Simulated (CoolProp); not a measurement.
A single-stage vapour-compression cycle with the fluid: evaporating at 321.15 K (dew point), condensing at 373.15 K (bubble point), superheat 2 K, subcooling 2 K, compressor efficiency 0.8, no pressure losses. The same conditions are run with several fluids, on thermodynamics alone (safety and materials aside).

Model: reference Helmholtz-energy equation of state of each fluid (R141b: Lemmon 2006; ammonia: Gao 2020; acetone: Lemmon 2006; n-heptane: Span 2003; R142b: Lemmon 2006; R1336mzz(Z): McLinden 2020), in CoolProp.

Question: Rank R141b, ammonia, acetone, n-heptane, R142b, R1336mzz(Z) by cooling COP, highest first.

Answer: acetone (4.27), R141b (4.04), n-heptane (3.88), ammonia (3.65), R1336mzz(Z) (3.53), R142b (3.45)

```csv
fluid,pressure ratio,discharge temperature (K),refrigerating effect (kJ/kg),volumetric capacity (kJ/m³)
R141b,3.94,378.6,155,1220
ammonia,3.24,434.9,791,11700
acetone,4.88,394.3,399,686
n-heptane,6.11,373.2,232,153
R142b,3.20,380.0,112,3170
R1336mzz(Z),4.21,373.2,92.9,1030
```

The compression ends wet for: n-heptane; R1336mzz(Z).
